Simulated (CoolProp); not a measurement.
A simple Rankine cycle with R1234ze(E): condensing at 314.15 K, boiler at 2.37 MPa, turbine inlet 419 K, turbine efficiency 0.9, pump efficiency 0.6, no recuperator. Each further row changes one setting.

Values from CoolProp's reference Helmholtz-energy equation of state, Thol 2016.

| case | thermal efficiency (%) | net work (kJ/kg) | heat in (kJ/kg) | turbine exit temperature (K) | volume ratio over the turbine |
|---|---|---|---|---|---|
| as stated | 9.2 | 22.8 | 247 | 382.0 | 3.08 |
| condensing temperature 306.15 K | 10.7 | 27.6 | 259 | 375.5 | 3.84 |
| boiler pressure 1.66 MPa | 6.5 | 16.6 | 255 | 395.3 | 2.11 |
| turbine efficiency 0.8 | 8.1 | 20.0 | 247 | 384.6 | 3.11 |
